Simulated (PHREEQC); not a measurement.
PHREEQC input (ion-association model, phreeqc.dat):

```
SOLUTION 1
  temp 49
  units mmol/kgw
  pH 7 charge
  N(5) 31
  S(6) 1.66
  Zn 0.83
  Mn(2) 0.22
END
```

Output (species under 1e-12 mol/kgw left out):

```
Initial solution 1.

-----------------------------Solution composition------------------------------

	Elements           Molality       Moles

	Mn(2)             2.200e-04   2.200e-04
	N(5)              3.100e-02   3.100e-02
	S(6)              1.660e-03   1.660e-03
	Zn                8.300e-04   8.300e-04

----------------------------Description of solution----------------------------

                                       pH  =   1.572      Charge balance
                                       pe  =   4.000
    Specific Conductance (µS/cm,  49°C)  = 18768
                        Density (g/cm³)  =   0.98965
                               Volume (L)  =   1.01266
                        Activity of water  =   0.999
                 Ionic strength (mol/kgw)  =   3.452e-02
                       Mass of water (kg)  =   1.000e+00
                 Total alkalinity (eq/kg)  =  -3.222e-02
                       Temperature (°C)  =  49.00
                  Electrical balance (eq)  =  -6.803e-14
 Percent error, 100*(Cat-|An|)/(Cat+|An|)  =  -0.00
                               Iterations  =   9
                                  Total H  = 1.110447e+02
                                  Total O  = 5.560586e+01

----------------------------Distribution of species----------------------------

                                               Log       Log       Log    mole V
   Species          Molality    Activity  Molality  Activity     Gamma  cm³/mol

   H+              3.103e-02   2.679e-02    -1.508    -1.572    -0.064      0.00
   OH-             2.319e-12   1.922e-12   -11.635   -11.716    -0.082     -3.57
   H2O             5.551e+01   9.989e-01     1.744    -0.000     0.000     18.23
Mn(2)         2.200e-04
   Mn+2            2.133e-04   1.096e-04    -3.671    -3.960    -0.289    -18.99
   MnSO4           6.396e-06   6.447e-06    -5.194    -5.191     0.003     14.65
   Mn(NO3)2        2.693e-07   2.714e-07    -6.570    -6.566     0.003     36.13
N(5)          3.100e-02
   NO3-            3.100e-02   2.557e-02    -1.509    -1.592    -0.084     31.29
   Mn(NO3)2        2.693e-07   2.714e-07    -6.570    -6.566     0.003     36.13
S(6)          1.660e-03
   HSO4-           1.193e-03   9.968e-04    -2.923    -3.001    -0.078     41.42
   SO4-2           4.363e-04   2.165e-04    -3.360    -3.664    -0.304     16.78
   ZnSO4           2.397e-05   2.416e-05    -4.620    -4.617     0.003     18.86
   MnSO4           6.396e-06   6.447e-06    -5.194    -5.191     0.003     14.65
   Zn(SO4)2-2      7.357e-08   3.585e-08    -7.133    -7.446    -0.312      2.68
Zn            8.300e-04
   Zn+2            8.060e-04   4.012e-04    -3.094    -3.397    -0.303    -26.30
   ZnSO4           2.397e-05   2.416e-05    -4.620    -4.617     0.003     18.86
   Zn(SO4)2-2      7.357e-08   3.585e-08    -7.133    -7.446    -0.312      2.68
   ZnOH+           1.058e-10   8.843e-11    -9.975   -10.053    -0.078     (0)

------------------------------Saturation indices-------------------------------

  Phase               SI** log IAP   log K(322 K,   1 atm)

  H2(g)           -11.25    -14.39   -3.14  H2
  H2O(g)           -0.94     -0.00    0.94  H2O
  Hausmannite     -46.84      8.69   55.53  Mn3O4
  Manganite       -20.59      4.75   25.34  MnOOH
  O2(g)           -53.41    -56.43   -3.03  O2
  Pyrochroite     -16.02     -0.82   15.20  Mn(OH)2
  Pyrolusite      -27.50     10.33   37.82  MnO2:H2O
  Zn(OH)2(e)      -11.75     -0.25   11.50  Zn(OH)2

**For a gas, SI = log10(fugacity). Fugacity = pressure * phi / 1 atm.
  For ideal gases, phi = 1.
```

This is a speciation only: nothing precipitates in the calculation. Constants without temperature data keep their 25 °C values here. Rows of some solids may be left out of the saturation table. The pe isn't typed and stays at its default of 4, so the indices of metals, sulfur and redox gases mean little. Solids whose constants lack an enthalpy keep their 25 °C log K in the table.
